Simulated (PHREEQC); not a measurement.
Dissolve 0.00074 mol HF, 0.00014 mol (CH3)4NF and 0.0035 mol (NH4)2SiF6 per kg of water at 29 °C. It is in equilibrium with CO2 at log p = -2 (atm). Otherwise closed; pH follows from the charge balance.

Model: ion-association model, phreeqc.dat, run in PHREEQC.

Question: Give the saturation index SI = log(IAP/K) of Chalcedony (SiO2), SiO2(a) (SiO2), Quartz (SiO2), before anything precipitates. Which could form?

Answer: Chalcedony +0.17; SiO2(a) -0.66; Quartz +0.59. Supersaturated: Chalcedony, Quartz. (pH 3.16.)

(CH3)4N+ isn't in the database: it is added as a free cation with an ion size of 4 Å. SiF6-2 is the database's only silicon fluoride.

A positive SI says that a solid can form, not how fast.
